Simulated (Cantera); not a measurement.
An adiabatic, constant-pressure homogeneous reactor starts with 20.8 % CH4, 16.6 % O2, 62.6 % N2, at 1675 K and 750 Torr.

Model: GRI-Mech 3.0 (53 species, 325 reactions), integrated in Cantera.

x: mole fraction; the columns are a selection and need not sum to one.

```csv
t (s),T (K),x CH4,x O2,x H2O2,x C2H4,x C2H6,x CH3,x CH2O
3.00e-6,1675,0.208,0.166,7.51e-8,4.90e-10,1.90e-9,1.47e-5,2.27e-7
6.31e-6,1675,0.208,0.166,1.94e-7,6.73e-9,1.97e-8,3.29e-5,1.12e-6
1.33e-5,1675,0.208,0.166,(withheld),(withheld),(withheld),(withheld),(withheld)
2.79e-5,1675,0.208,0.166,6.24e-7,1.09e-6,2.46e-6,0.000184,3.08e-5
5.88e-5,1674,0.207,0.166,7.62e-7,1.44e-5,2.92e-5,0.000449,0.000163
0.000124,1677,0.205,0.165,1.56e-6,0.000176,0.000287,0.00102,0.000800
0.000260,1731,0.183,0.152,8.62e-6,0.00275,0.00195,0.00306,0.00392
0.000548,2446,0.00143,1.95e-6,7.91e-10,1.20e-5,1.44e-7,0.000767,1.02e-5
0.00115,2426,0.000193,1.46e-6,5.46e-10,2.97e-7,2.72e-9,0.000101,1.02e-6
0.00242,2416,1.53e-7,1.84e-6,6.67e-10,8.49e-11,<1e-12,9.12e-8,1.61e-8
0.00510,2413,1.63e-10,2.09e-6,7.46e-10,<1e-12,<1e-12,1.04e-10,1.49e-8
0.0107,2414,1.19e-10,2.12e-6,7.53e-10,<1e-12,<1e-12,7.61e-11,1.48e-8
0.0226,2415,1.11e-10,2.13e-6,7.56e-10,<1e-12,<1e-12,7.10e-11,1.48e-8
0.0475,2415,1.08e-10,2.13e-6,7.57e-10,<1e-12,<1e-12,6.96e-11,1.48e-8
0.100,2415,1.08e-10,2.13e-6,7.57e-10,<1e-12,<1e-12,6.94e-11,1.48e-8
```

Q: What belongs in the gaps?

A: 
- 1.33e-5, x H2O2: 3.98e-7
- 1.33e-5, x C2H4: 8.51e-8
- 1.33e-5, x C2H6: 2.13e-7
- 1.33e-5, x CH3: 7.59e-5
- 1.33e-5, x CH2O: 5.74e-6
